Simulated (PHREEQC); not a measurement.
PHREEQC input (ion-association model, wateq4f.dat):

```
SOLUTION 1
  temp 25
  units mol/kgw
  pH 7 charge
  Cl 0.0014
  S(6) 0.27
  Li 0.2
  Ni 0.17
END
```

Output:

```
Initial solution 1.

-----------------------------Solution composition------------------------------

	Elements           Molality       Moles

	Cl                1.400e-03   1.400e-03
	Li                2.000e-01   2.000e-01
	Ni                1.700e-01   1.700e-01
	S(6)              2.700e-01   2.700e-01

----------------------------Description of solution----------------------------

                                       pH  =   3.599      Charge balance
                                       pe  =   4.000
                        Activity of water  =   0.991
                 Ionic strength (mol/kgw)  =   5.287e-01
                       Mass of water (kg)  =   1.000e+00
                 Total alkalinity (eq/kg)  =  -1.400e-03
                       Temperature (°C)  =  25.00
                  Electrical balance (eq)  =   8.452e-12
 Percent error, 100*(Cat-|An|)/(Cat+|An|)  =   0.00
                               Iterations  =  10
                                  Total H  = 1.110138e+02
                                  Total O  = 5.658622e+01

----------------------------Distribution of species----------------------------

                                               Log       Log       Log    mole V
   Species          Molality    Activity  Molality  Activity     Gamma  cm³/mol

   H+              3.303e-04   2.519e-04    -3.481    -3.599    -0.118      0.00
   OH-             6.272e-11   3.939e-11   -10.203   -10.405    -0.202     (0)
   H2O             5.551e+01   9.912e-01     1.744    -0.004     0.000     18.07
Cl            1.400e-03
   Cl-             1.341e-03   8.577e-04    -2.873    -3.067    -0.194     (0)
   NiCl+           5.892e-05   4.329e-05    -4.230    -4.364    -0.134     (0)
   NiCl2           1.194e-07   1.348e-07    -6.923    -6.870     0.053     (0)
H(0)          7.954e-19
   H2              3.977e-19   4.492e-19   -18.400   -18.348     0.053     (0)
Li            2.000e-01
   Li+             1.768e-01   1.245e-01    -0.753    -0.905    -0.152     (0)
   LiSO4-          2.320e-02   1.572e-02    -1.634    -1.803    -0.169     (0)
Ni            1.700e-01
   NiSO4           1.004e-01   1.134e-01    -0.998    -0.945     0.053     (0)
   Ni+2            6.893e-02   2.010e-02    -1.162    -1.697    -0.535     (0)
   Ni(SO4)2-2      6.046e-04   1.763e-04    -3.219    -3.754    -0.535     (0)
   NiCl+           5.892e-05   4.329e-05    -4.230    -4.364    -0.134     (0)
   NiCl2           1.194e-07   1.348e-07    -6.923    -6.870     0.053     (0)
   NiOH+           1.486e-08   1.092e-08    -7.828    -7.962    -0.134     (0)
   Ni(OH)2         2.755e-14   3.112e-14   -13.560   -13.507     0.053     (0)
   Ni(OH)3-        1.666e-21   1.224e-21   -20.778   -20.912    -0.134     (0)
O(0)          0.000e+00
   O2              0.000e+00   0.000e+00   -55.745   -55.693     0.053     (0)
S(6)          2.700e-01
   SO4-2           1.441e-01   2.894e-02    -0.841    -1.538    -0.697     (0)
   NiSO4           1.004e-01   1.134e-01    -0.998    -0.945     0.053     (0)
   LiSO4-          2.320e-02   1.572e-02    -1.634    -1.803    -0.169     (0)
   HSO4-           1.070e-03   7.088e-04    -2.971    -3.149    -0.179     (0)
   Ni(SO4)2-2      6.046e-04   1.763e-04    -3.219    -3.754    -0.535     (0)

------------------------------Saturation indices-------------------------------

  Phase               SI** log IAP   log K(298 K,   1 atm)

  Bunsenite        -6.95      5.50   12.45  NiO
  H2(g)           -15.20    -18.35   -3.15  H2
  H2O(g)           -1.51     -0.00    1.51  H2O
  Morenosite       -0.90     -3.26   -2.36  NiSO4:7H2O
  Ni(OH)2          -5.31      5.49   10.80  Ni(OH)2
  Ni4(OH)6SO4     -18.76     13.24   32.00  Ni4(OH)6SO4
  O2(g)           -52.80    -55.69   -2.89  O2
  Retgersite       -1.22     -3.26   -2.04  NiSO4:6H2O

**For a gas, SI = log10(fugacity). Fugacity = pressure * phi / 1 atm.
  For ideal gases, phi = 1.
```

Precipitation was switched off in this run. Species that the database lacks are ignored. Rows of some solids may be left out of the saturation table. The pe isn't typed and stays at its default of 4, so the indices of metals, sulfur and redox gases mean little.
